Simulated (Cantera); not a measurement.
Input: 1 mol SiC, a varied amount of O2, 22 mol N2, equilibrated at 100000 Pa.

Equilibrium computed with Cantera from the NASA thermochemical tables; the gas is ideal and each condensed phase is pure. Candidate condensed phases: C, Si, SiC, SiO2, Si2N2O, Si3N4; 34 gas species. N2 is the only nitrogen source here; it is nearly inert below about 1500 K, so the nitride shown seldom forms there in practice. Mutual solubility and eutectic melting of coexisting phases are not modelled. The tables hold silica as quartz up to 1696 K and as liquid above; real silica turns to tridymite and cristobalite and melts near 1996 K. The numbers say what is thermodynamically allowed, not how fast it happens.

Stable condensed phases, one row left out:

```
T in K \ n(O2) in mol
          0.001 0.0022 0.0047   0.01  0.022  0.048    0.1   0.22   0.48      1
   1725       A      A      A      A      A      B      C      C      D      E
   1675       F      F      F      F      G      G      G      G      D      E
   1650       F      F      F      F      G      G      G      G      D      E
   1625       F      F      F      G      G      G      G      G      D      E
   1600       F      F      F      G      G      G      G      G      D      E
   1575       F      F      G      G      G      G      G      G      D      E
   1550       F      F      G      G      G      G      G      G      D      E
   1525       F      G      G      G      G      G      G      G      D      E
   1500       G      G      G      G      G      G      G      G      D      E
   1475       G      G      G      G      G      G      G      G      D      E
   1450       G      G      G      G      G      G      G      G      D      E
   1425       G      G      G      G      G      G      G      G      D      E
   1400       G      G      G      G      G      G      G      G      D      E
```

A: SiC + Si3N4; B: SiC + Si2N2O; C: C + SiC + Si2N2O; D: C + Si2N2O; E: SiO2 + Si2N2O; F: C + Si3N4; G: C + Si2N2O + Si3N4.

Problem. Give the row for 1700 K.

Solution. 0.001: C + Si3N4; 0.0022: C + Si3N4; 0.0047: C + Si3N4; 0.01: C + Si3N4; 0.022: C + Si2N2O + Si3N4; 0.048: C + Si2N2O + Si3N4; 0.1: C + Si2N2O + Si3N4; 0.22: C + Si2N2O + Si3N4; 0.48: C + Si2N2O; 1: SiO2 + Si2N2O.
